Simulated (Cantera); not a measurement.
A closed system holds: 1 mol HMDSO, 0.85 mol O₃.

Method: chemical equilibrium by Gibbs-energy minimisation in Cantera with the NASA 1993 tables (ideal gas, pure condensed phases). Candidate condensed phases: C, C₆H₆, C₇H₈, C₈H₁₈, H₂O, Si, SiC, SiO₂; 123 gas species. The feed counts by its element totals alone. Mutual solubility and eutectic melting of coexisting phases are not modelled. The tables hold silica as quartz up to 1696 K and as liquid above; real silica turns to tridymite and cristobalite and melts near 1996 K. Kinetics and transport are ignored.

Stable condensed phases, one row left out:

```
T in °C \ P in Pa
              5     15     45    140    410   1200   3700  11000  33000 100000
   1300       A      A      A      A      A      A      A      A      B      B
   1200       A      A      A      A      A      A      A      B      B      B
   1100       A      A      A      A      A      B      B      B      B      B
   1000       A      A      A      B      B      B      B      B      B      B
    800       B      B      B      B      B      B      B      B      B      B
    700       B      B      B      B      B      B      B      B      B      B
    600       B      B      B      B      B      B      B      B      B      B
    500       B      B      B      B      B      B      B      B      B      B
```

A: C + SiC; B: C + SiC + SiO₂.

**Question.** Give the row for 900 °C.

**Answer.** 5: C + SiC; 15: C + SiC + SiO₂; 45: C + SiC + SiO₂; 140: C + SiC + SiO₂; 410: C + SiC + SiO₂; 1200: C + SiC + SiO₂; 3700: C + SiC + SiO₂; 11000: C + SiC + SiO₂; 33000: C + SiC + SiO₂; 100000: C + SiC + SiO₂.
